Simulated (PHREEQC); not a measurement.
Predominance of Cd at 25 °C: total Cd 0.004 mol/kgw, in an inert sodium salt; pH is set by adding NaOH or an inert acid, and the ionic strength runs from 0.030 to 0.56 mol/kgw over the map. No CO2 enters from the air. The second axis is log10 of total C(4) in mol/kgw; Cd is present as Cd, under 0.21 atm of O2. The run lets Cd(OH)2, Otavite precipitate or redissolve, and no other solid.  Each point names the form that holds most of the Cd.

Equilibrium calculation in PHREEQC: ion-association model, wateq4f.dat.

Q: Which form predominates at each of these points? (1) pH 5.5, log total C(4) -1; (2) pH 10.75, log total C(4) -4; (3) pH 1.75, log total C(4) -1.33; (4) pH 1, log total C(4) -4; (5) pH 11.5, log total C(4) -4; (6) pH 10, log total C(4) -2.33.

A: (1) Otavite (solid); (2) Cd(OH)2 (solid); (3) Cd+2; (4) Cd+2; (5) Cd(OH)2 (solid); (6) Otavite (solid).

Phases and species missing from the database can't appear, and slow reactions may keep a real system off this map.
